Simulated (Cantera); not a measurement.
What does this Cantera script print?

```python
import numpy as np
import cantera as ct

gas_names = """
    O2 N2
""".split()
cond_names = """
    V(cr) VN(s) VO(s) V2O3(s) V2O4(II) V2O5(s)
""".split()


# ... load() reads the species with a 1 bar reference pressure and builds the phases ...
species = {s.name: s for s in load("nasa_gas.yaml", gas_names) + load("nasa_condensed.yaml", cond_names)}
T = 875
g = {n: (s.thermo.h(T) - T * s.thermo.s(T)) / (ct.gas_constant * T * np.log(10)) for n, s in species.items()}
valid = cond_names  # the entries whose range holds T


def stable(la, lb):
    # potentials (over RT ln 10) of the two non-metals from log10 p(O2) and log10 p(N2) in bar
    mu = {}
    mu["O"] = (g["O2"] + la) / 2
    mu["N"] = (g["N2"] + lb) / 2
    cost = {}
    for n in valid:
        c = species[n].composition
        cost[n] = (g[n] - sum(c.get(e, 0) * m for e, m in mu.items())) / c["V"]
    return min(cost, key=cost.get)


results = []
for lb in [1, -0.8, -2.5, -4.3, -6.1, -7.8, -9.6, -11.4, -13.2, -14.9, -16.7, -18.5, -20.2, -22]:
    row = [stable(la, lb) for la in [-28, -26.2, -24.5, -22.8, -21, -19.2, -17.5, -15.8, -14, -12.2, -10.5, -8.8, -7, -5.2, -3.5, -1.8, 0]]
    results.append(row)
    print(f"{lb:6.1f}  " + " ".join(f"{valid.index(n):x}" for n in row))
print("key: " + ", ".join(f"{i:x} {n}" for i, n in enumerate(valid)))
```

Result:

```
   1.0  1 3 3 3 3 3 3 4 4 4 4 4 4 5 5 5 5
  -0.8  3 3 3 3 3 3 3 4 4 4 4 4 4 5 5 5 5
  -2.5  3 3 3 3 3 3 3 4 4 4 4 4 4 5 5 5 5
  -4.3  3 3 3 3 3 3 3 4 4 4 4 4 4 5 5 5 5
  -6.1  3 3 3 3 3 3 3 4 4 4 4 4 4 5 5 5 5
  -7.8  3 3 3 3 3 3 3 4 4 4 4 4 4 5 5 5 5
  -9.6  3 3 3 3 3 3 3 4 4 4 4 4 4 5 5 5 5
 -11.4  3 3 3 3 3 3 3 4 4 4 4 4 4 5 5 5 5
 -13.2  3 3 3 3 3 3 3 4 4 4 4 4 4 5 5 5 5
 -14.9  3 3 3 3 3 3 3 4 4 4 4 4 4 5 5 5 5
 -16.7  3 3 3 3 3 3 3 4 4 4 4 4 4 5 5 5 5
 -18.5  3 3 3 3 3 3 3 4 4 4 4 4 4 5 5 5 5
 -20.2  3 3 3 3 3 3 3 4 4 4 4 4 4 5 5 5 5
 -22.0  3 3 3 3 3 3 3 4 4 4 4 4 4 5 5 5 5
key: 0 V(cr), 1 VN(s), 2 VO(s), 3 V2O3(s), 4 V2O4(II), 5 V2O5(s)
```

Source: NASA polynomial tables (part measured, part estimated), evaluated in Cantera. VN, VO: taken at fixed stoichiometry. Not in the tables: V3O5 to V6O13, V2N.
